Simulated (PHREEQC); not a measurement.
0.18 g of hydrous ferric oxide (600 m²/g; 0.2 weak and 0.005 strong sites per Fe, Dzombak-Morel constants, diffuse double layer) in 1 kg of water with 0.005 mol/kgw of an inert sodium salt and 0.00062 mmol/kgw NaAsO2, at 25 °C; the pH is set by adding NaOH or the inert anion's acid. No oxygen is let in. No CO2 enters from the air. Nothing may precipitate in this run.

Computed with PHREEQC (ion-association model, wateq4f.dat).

| pH | As sorbed (%) | surface charge σ (C/m²) | surface potential ψ (mV) |
|---|---|---|---|
| 4 | 98.1 | 0.183 | 194 |
| 4.5 | 98.4 | 0.131 | 177 |
| 5 | 98.6 | 0.090 | 158 |
| 5.5 | 98.7 | 0.060 | 137 |
| 6 | 98.7 | 0.038 | 114 |
| 6.5 | 98.7 | 0.023 | 89 |
| 7 | ___ | 0.013 | 62 |
| 7.5 | 98.7 | 0.006 | 34 |
| 8 | 98.7 | 0.001 | ___ |
| 8.5 | 98.5 | ___ | -22 |
| 9 | ___ | -0.009 | -50 |
| 9.5 | 95.9 | ___ | ___ |
| 10 | 90.1 | -0.030 | ___ |
| 10.5 | 75.2 | -0.050 | -127 |
| 11 | 48.1 | -0.081 | -148 |
| 11.5 | 20.0 | -0.132 | -164 |
| 12 | 4.9 | -0.215 | -172 |

**Question.** Fill in the missing entries.

**Answer.** 
- 7, As sorbed (%): 98.8
- 8, surface potential ψ (mV): 6
- 8.5, surface charge σ (C/m²): -0.004
- 9, As sorbed (%): 97.8
- 9.5, surface charge σ (C/m²): -0.018
- 9.5, surface potential ψ (mV): -77
- 10, surface potential ψ (mV): -103
